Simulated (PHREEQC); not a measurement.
PHREEQC input (Pitzer model, pitzer.dat):

```
SOLUTION 1
  temp 25
  pressure 300
  units mol/kgw
  pH 7 charge
  Br 0.41
  Na 0.502
  B 0.184
END
```

Output (species under 1e-08 mol/kgw left out):

```
Initial solution 1.

-----------------------------Solution composition------------------------------

	Elements           Molality       Moles

	B                 1.840e-01   1.840e-01
	Br                4.100e-01   4.100e-01
	Na                5.020e-01   5.020e-01

----------------------------Description of solution----------------------------

                                       pH  =   8.828      Charge balance
                                       pe  =   4.000
    Specific Conductance (µS/cm,  25°C)  = 40022
                        Density (g/cm³)  =   1.05332
                               Volume (L)  =   1.00236
                        Activity of water  =   0.983
                 Ionic strength (mol/kgw)  =   5.097e-01
                       Mass of water (kg)  =   1.000e+00
                 Total alkalinity (eq/kg)  =   9.200e-02
                       Temperature (°C)  =  25.00
                           Pressure (atm)  = 300.00
                  Electrical balance (eq)  =   1.351e-12
 Percent error, 100*(Cat-|An|)/(Cat+|An|)  =   0.00
                               Iterations  =  18
                         Gamma iterations  =   4
                      Osmotic coefficient  =   0.90853
                         Density of water  =   1.01026
                                  Total H  = 1.114966e+02
                                  Total O  = 5.607031e+01

----------------------------Distribution of species----------------------------

                                                    MacInnes  MacInnes
                                MacInnes       Log       Log       Log    mole V
   Species          Molality    Activity  Molality  Activity     Gamma  cm³/mol

   OH-             1.389e-05   8.518e-06    -4.857    -5.070    -0.212     -1.93
   H2O             5.551e+01   9.830e-01     1.744    -0.007     0.000     17.83
B             1.840e-01
   B(OH)4-         6.279e-02   3.353e-02    -1.202    -1.475    -0.272     (0)
   B(OH)3          4.900e-02   4.420e-02    -1.310    -1.355    -0.045     38.46
   B3O3(OH)4-      1.382e-02   4.721e-03    -1.859    -2.326    -0.467     (0)
   B4O5(OH)4-2     7.689e-03   4.550e-04    -2.114    -3.342    -1.228     (0)
Br            4.100e-01
   Br-             4.100e-01   2.718e-01    -0.387    -0.566    -0.179     25.65
Na            5.020e-01
   Na+             5.020e-01   3.490e-01    -0.299    -0.457    -0.158      0.24

------------------------------Saturation indices-------------------------------

  Phase               SI** log IAP   log K(298 K, 300 atm)

  Borax            -1.07     11.29   12.36  Na2(B4O5(OH)4):8H2O
  Boric_acid,s     -1.12     -1.35   -0.23  B(OH)3
  H2O(g)           -1.42     -0.01    1.41  H2O
  NaB5O8:5H2O      -3.45      1.61    5.06  NaB5O8:5H2O
  NaBO2:4H2O       -2.08      6.99    9.08  NaBO2:4H2O

**For a gas, SI = log10(fugacity). Fugacity = pressure * phi / 1 atm.
  For ideal gases, phi = 1.
```

Precipitation was switched off in this run. Under pressure, the constants of complexes without a molar volume in the database are unreliable. Rows of some solids may be left out of the saturation table. The pe isn't typed and stays at its default of 4, so the indices of metals, sulfur and redox gases mean little. The printed conductance leaves out ions that have no diffusion coefficient in the database. Solids without a molar volume get a wrong pressure term in the table.
